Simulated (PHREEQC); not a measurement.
Part of a PHREEQC output (ion-association model, phreeqc.dat) (species under 1e-09 mol/kgw left out):

```
Initial solution 1.

-----------------------------Solution composition------------------------------

	Elements           Molality       Moles

	Ca                4.200e-05   4.200e-05
	Cl                8.400e-05   8.400e-05
	F                 3.400e-05   3.400e-05
	Fe(2)             7.300e-03   7.300e-03
	Na                3.400e-05   3.400e-05
	S(6)              7.300e-03   7.300e-03

----------------------------Description of solution----------------------------

                                       pH  =   6.131      Charge balance
                                       pe  =   4.000
    Specific Conductance (µS/cm,  20°C)  = 1108
                        Density (g/cm³)  =   0.99932
                               Volume (L)  =   1.00180
                        Activity of water  =   1.000
                 Ionic strength (mol/kgw)  =   2.259e-02
                       Mass of water (kg)  =   1.000e+00
                 Total alkalinity (eq/kg)  =   3.732e-14
                       Temperature (°C)  =  20.00
                  Electrical balance (eq)  =  -2.218e-12
 Percent error, 100*(Cat-|An|)/(Cat+|An|)  =  -0.00
                               Iterations  =   4
                                  Total H  = 1.110124e+02
                                  Total O  = 5.553542e+01

----------------------------Distribution of species----------------------------

                                               Log       Log       Log    mole V
   Species          Molality    Activity  Molality  Activity     Gamma  cm³/mol

   H+              8.350e-07   7.396e-07    -6.078    -6.131    -0.053      0.00
   OH-             1.074e-08   9.254e-09    -7.969    -8.034    -0.065     -4.20
   H2O             5.551e+01   9.998e-01     1.744    -0.000     0.000     18.05
Ca            4.200e-05
   Ca+2            3.200e-05   1.840e-05    -4.495    -4.735    -0.240    -17.87
   CaSO4           9.999e-06   1.005e-05    -5.000    -4.998     0.002      7.30
Cl            8.400e-05
   Cl-             8.362e-05   7.215e-05    -4.078    -4.142    -0.064     18.01
   FeCl+           3.763e-07   3.258e-07    -6.424    -6.487    -0.063     (0)
F             3.400e-05
   F-              3.290e-05   2.834e-05    -4.483    -4.548    -0.065     -1.28
   FeF+            1.071e-06   9.269e-07    -5.970    -6.033    -0.063     (0)
   HF              2.860e-08   2.875e-08    -7.544    -7.541     0.002     12.26
Fe(2)         7.300e-03
   Fe+2            5.615e-03   3.271e-03    -2.251    -2.485    -0.235    -22.14
   FeSO4           1.682e-03   1.691e-03    -2.774    -2.772     0.002     24.60
   FeOH+           1.100e-06   9.562e-07    -5.958    -6.019    -0.061     (0)
   FeF+            1.071e-06   9.269e-07    -5.970    -6.033    -0.063     (0)
   FeCl+           3.763e-07   3.258e-07    -6.424    -6.487    -0.063     (0)
   FeHSO4+         9.366e-09   8.108e-09    -8.028    -8.091    -0.063     (0)
Na            3.400e-05
   Na+             3.348e-05   2.907e-05    -4.475    -4.537    -0.061     -1.59
   NaSO4-          5.168e-07   4.500e-07    -6.287    -6.347    -0.060     14.89
S(6)          7.300e-03
   SO4-2           5.607e-03   3.191e-03    -2.251    -2.496    -0.245     14.23
   FeSO4           1.682e-03   1.691e-03    -2.774    -2.772     0.002     24.60
   CaSO4           9.999e-06   1.005e-05    -5.000    -4.998     0.002      7.30
   NaSO4-          5.168e-07   4.500e-07    -6.287    -6.347    -0.060     14.89
   HSO4-           2.382e-07   2.062e-07    -6.623    -6.686    -0.063     40.01
   FeHSO4+         9.366e-09   8.108e-09    -8.028    -8.091    -0.063     (0)

------------------------------Saturation indices-------------------------------

  Phase               SI** log IAP   log K(293 K,   1 atm)

  Fluorite         -3.17    -13.83  -10.66  CaF2
  Gypsum           -2.65     -7.23   -4.58  CaSO4:2H2O
  H2(g)           -20.30    -23.39   -3.09  H2
  H2O(g)           -1.63     -0.00    1.63  H2O
  Halite          -10.24     -8.68    1.57  NaCl
  Melanterite      -2.71     -4.98   -2.27  FeSO4:7H2O
  O2(g)           -44.39    -47.24   -2.85  O2

**For a gas, SI = log10(fugacity). Fugacity = pressure * phi / 1 atm.
  For ideal gases, phi = 1.
```

Q: What share of the F does its main species hold, and what mean charge does dissolved F carry?

A: F- holds 97 % of the F; over all its species the charge per F is -0.94.

This is a speciation only: nothing precipitates in the calculation. Species that the database lacks are ignored. Fluoro complexes past AlF4- and FeF3 are missing from the database. Rows of some solids may be left out of the saturation table. The pe isn't typed and stays at its default of 4, so the indices of metals, sulfur and redox gases mean little.
